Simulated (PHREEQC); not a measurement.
Part of a PHREEQC output (ion-association model, phreeqc.dat) (species under 1e-09 mol/kgw left out):

```
Initial solution 1.

-----------------------------Solution composition------------------------------

	Elements           Molality       Moles

	Cl                8.000e-03   8.000e-03
	Cu(2)             9.500e-04   9.500e-04
	N(5)              1.900e-03   1.900e-03
	Pb                4.000e-03   4.000e-03

----------------------------Description of solution----------------------------

                                       pH  =   5.108      Charge balance
                                       pe  =   4.000
    Specific Conductance (µS/cm,  25°C)  = 1131
                        Density (g/cm³)  =   0.99821
                               Volume (L)  =   1.00308
                        Activity of water  =   1.000
                 Ionic strength (mol/kgw)  =   1.347e-02
                       Mass of water (kg)  =   1.000e+00
                 Total alkalinity (eq/kg)  =   6.396e-15
                       Temperature (°C)  =  25.00
                  Electrical balance (eq)  =   3.918e-14
 Percent error, 100*(Cat-|An|)/(Cat+|An|)  =   0.00
                               Iterations  =  11
                                  Total H  = 1.110125e+02
                                  Total O  = 5.551193e+01

----------------------------Distribution of species----------------------------

                                               Log       Log       Log    mole V
   Species          Molality    Activity  Molality  Activity     Gamma  cm³/mol

   H+              8.638e-06   7.804e-06    -5.064    -5.108    -0.044      0.00
   OH-             1.462e-09   1.297e-09    -8.835    -8.887    -0.052     -4.01
   H2O             5.551e+01   9.998e-01     1.744    -0.000     0.000     18.07
Cl            8.000e-03
   Cl-             7.368e-03   6.540e-03    -2.133    -2.184    -0.052     18.15
   PbCl+           6.083e-04   5.409e-04    -3.216    -3.267    -0.051      8.01
   CuCl+           1.190e-05   1.057e-05    -4.924    -4.976    -0.051      0.71
   PbCl2           5.590e-06   5.607e-06    -5.253    -5.251     0.001     34.97
   CuCl2           3.702e-08   3.714e-08    -7.432    -7.430     0.001     31.02
   PbCl3-          3.276e-08   2.913e-08    -7.485    -7.536    -0.051     66.03
Cu(2)         9.500e-04
   Cu+2            9.362e-04   6.007e-04    -3.029    -3.221    -0.193    -26.36
   CuCl+           1.190e-05   1.057e-05    -4.924    -4.976    -0.051      0.71
   CuOH+           8.661e-07   7.695e-07    -6.062    -6.114    -0.051     (0)
   Cu2(OH)2+2      4.144e-07   2.591e-07    -6.383    -6.587    -0.204     (0)
   Cu(OH)2         2.053e-07   2.060e-07    -6.688    -6.686     0.001     (0)
   CuCl2           3.702e-08   3.714e-08    -7.432    -7.430     0.001     31.02
N(5)          1.900e-03
   NO3-            1.844e-03   1.631e-03    -2.734    -2.787    -0.053     29.57
   PbNO3+          5.637e-05   5.013e-05    -4.249    -4.300    -0.051     (0)
Pb            4.000e-03
   Pb+2            3.322e-03   2.077e-03    -2.479    -2.682    -0.204    -15.28
   PbCl+           6.083e-04   5.409e-04    -3.216    -3.267    -0.051      8.01
   PbNO3+          5.637e-05   5.013e-05    -4.249    -4.300    -0.051     (0)
   PbOH+           5.836e-06   5.189e-06    -5.234    -5.285    -0.051     (0)
   PbCl2           5.590e-06   5.607e-06    -5.253    -5.251     0.001     34.97
   Pb2OH+3         6.942e-07   2.414e-07    -6.159    -6.617    -0.459     (0)
   PbCl3-          3.276e-08   2.913e-08    -7.485    -7.536    -0.051     66.03

------------------------------Saturation indices-------------------------------

  Phase               SI** log IAP   log K(298 K,   1 atm)

  H2(g)           -18.26    -21.37   -3.10  H2
  H2O(g)           -1.50     -0.00    1.50  H2O
  O2(g)           -46.76    -49.65   -2.89  O2
  Pb(OH)2          -0.62      7.53    8.15  Pb(OH)2

**For a gas, SI = log10(fugacity). Fugacity = pressure * phi / 1 atm.
  For ideal gases, phi = 1.
```

Question: What share of the Pb does its main species hold, and what mean charge does dissolved Pb carry?

Answer: Pb+2 holds 83 % of the Pb; over all its species the charge per Pb is 1.83.

This is a speciation only: nothing precipitates in the calculation. Rows of some solids may be left out of the saturation table. The pe isn't typed and stays at its default of 4, so the indices of metals, sulfur and redox gases mean little. The printed conductance leaves out ions that have no diffusion coefficient in the database.
